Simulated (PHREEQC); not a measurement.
Part of a PHREEQC output (ion-association model, phreeqc.dat) (species under 1e-09 mol/kgw left out):

```
Initial solution 1.

-----------------------------Solution composition------------------------------

	Elements           Molality       Moles

	B                 1.380e-04   1.380e-04
	Ca                1.310e-02   1.310e-02
	Cl                1.740e-02   1.740e-02
	Fe(3)             2.280e-05   2.280e-05
	K                 3.340e-02   3.340e-02
	Mg                5.870e-03   5.870e-03
	N(5)              3.890e-04   3.890e-04
	Na                4.290e-02   4.290e-02
	S(6)              5.470e-02   5.470e-02
	Sr                9.010e-04   9.010e-04

----------------------------Description of solution----------------------------

                                       pH  =   2.470
                                       pe  =  12.000
    Specific Conductance (µS/cm,  20°C)  = 9588
                        Density (g/cm³)  =   1.00585
                               Volume (L)  =   1.00308
                        Activity of water  =   0.997
                 Ionic strength (mol/kgw)  =   1.473e-01
                       Mass of water (kg)  =   1.000e+00
                 Total alkalinity (eq/kg)  =  -9.060e-03
                       Temperature (°C)  =  20.00
                  Electrical balance (eq)  =  -2.064e-03
 Percent error, 100*(Cat-|An|)/(Cat+|An|)  =  -1.04
                               Iterations  =   7
                                  Total H  = 1.110219e+02
                                  Total O  = 5.572660e+01

----------------------------Distribution of species----------------------------

                                               Log       Log       Log    mole V
   Species          Molality    Activity  Molality  Activity     Gamma  cm³/mol

   H+              4.179e-03   3.388e-03    -2.379    -2.470    -0.091      0.00
   H2O             5.551e+01   9.973e-01     1.744    -0.001     0.000     18.05
B             1.380e-04
   H3BO3           1.380e-04   1.428e-04    -3.860    -3.845     0.015     38.83
Ca            1.310e-02
   Ca+2            7.598e-03   2.681e-03    -2.119    -2.572    -0.452    -17.42
   CaSO4           5.351e-03   5.536e-03    -2.272    -2.257     0.015      7.30
   CaHSO4+         1.510e-04   1.151e-04    -3.821    -3.939    -0.118     (0)
Cl            1.740e-02
   Cl-             1.740e-02   1.288e-02    -1.759    -1.890    -0.131     18.22
   FeCl+2          1.073e-07   3.580e-08    -6.969    -7.446    -0.477     (0)
   FeCl2+          3.183e-09   2.419e-09    -8.497    -8.616    -0.119     (0)
Fe(3)         2.280e-05
   FeSO4+          1.682e-05   1.278e-05    -4.774    -4.893    -0.119     (0)
   Fe(SO4)2-       4.339e-06   3.307e-06    -5.363    -5.481    -0.118     (0)
   Fe+3            7.136e-07   1.082e-07    -6.147    -6.966    -0.819     (0)
   FeOH+2          4.566e-07   1.524e-07    -6.340    -6.817    -0.477     (0)
   FeHSO4+2        3.456e-07   1.167e-07    -6.461    -6.933    -0.472     (0)
   FeCl+2          1.073e-07   3.580e-08    -6.969    -7.446    -0.477     (0)
   Fe(OH)2+        1.598e-08   1.224e-08    -7.796    -7.912    -0.116     (0)
   FeCl2+          3.183e-09   2.419e-09    -8.497    -8.616    -0.119     (0)
K             3.340e-02
   K+              3.108e-02   2.291e-02    -1.507    -1.640    -0.133      9.12
   KSO4-           2.318e-03   1.777e-03    -2.635    -2.750    -0.116     34.28
Mg            5.870e-03
   Mg+2            3.103e-03   1.154e-03    -2.508    -2.938    -0.429    -20.87
   MgSO4           2.767e-03   2.863e-03    -2.558    -2.543     0.015      5.63
N(5)          3.890e-04
   NO3-            3.890e-04   2.812e-04    -3.410    -3.551    -0.141     29.32
Na            4.290e-02
   Na+             4.053e-02   3.102e-02    -1.392    -1.508    -0.116     -1.28
   NaSO4-          2.369e-03   1.816e-03    -2.625    -2.741    -0.116     17.02
S(6)          5.470e-02
   SO4-2           3.664e-02   1.206e-02    -1.436    -1.919    -0.483     15.07
   CaSO4           5.351e-03   5.536e-03    -2.272    -2.257     0.015      7.30
   HSO4-           4.685e-03   3.571e-03    -2.329    -2.447    -0.118     40.21
   MgSO4           2.767e-03   2.863e-03    -2.558    -2.543     0.015      5.63
   NaSO4-          2.369e-03   1.816e-03    -2.625    -2.741    -0.116     17.02
   KSO4-           2.318e-03   1.777e-03    -2.635    -2.750    -0.116     34.28
   SrSO4           3.893e-04   4.027e-04    -3.410    -3.395     0.015     24.04
   CaHSO4+         1.510e-04   1.151e-04    -3.821    -3.939    -0.118     (0)
   FeSO4+          1.682e-05   1.278e-05    -4.774    -4.893    -0.119     (0)
   Fe(SO4)2-       4.339e-06   3.307e-06    -5.363    -5.481    -0.118     (0)
   FeHSO4+2        3.456e-07   1.167e-07    -6.461    -6.933    -0.472     (0)
Sr            9.010e-04
   Sr+2            5.117e-04   1.818e-04    -3.291    -3.740    -0.449    -16.95
   SrSO4           3.893e-04   4.027e-04    -3.410    -3.395     0.015     24.04

------------------------------Saturation indices-------------------------------

  Phase               SI** log IAP   log K(293 K,   1 atm)

  Celestite         0.97     -5.66   -6.63  SrSO4
  Fe(OH)3(a)       -4.45      0.44    4.89  Fe(OH)3
  Goethite          1.26      0.44   -0.82  FeOOH
  Gypsum            0.09     -4.49   -4.58  CaSO4:2H2O
  H2(g)           -28.98    -32.07   -3.09  H2
  H2O(g)           -1.63     -0.00    1.63  H2O
  Halite           -4.96     -3.40    1.57  NaCl
  Hematite          4.51      0.88   -3.62  Fe2O3
  Jarosite-K       -2.74    -11.56   -8.82  KFe3(SO4)2(OH)6
  O2(g)           -27.03    -29.89   -2.85  O2
  Sylvite          -4.40     -3.53    0.87  KCl

**For a gas, SI = log10(fugacity). Fugacity = pressure * phi / 1 atm.
  For ideal gases, phi = 1.
```

Question: What share of the Ca does its main species hold, and what mean charge does dissolved Ca carry?

Answer: Ca+2 holds 58 % of the Ca; over all its species the charge per Ca is 1.17.

Precipitation was switched off in this run. Examples of supersaturated solids here: Celestite, Gypsum. Others may be too. Complexes and solids missing from the database can't appear. Rows of some solids may be left out of the saturation table.
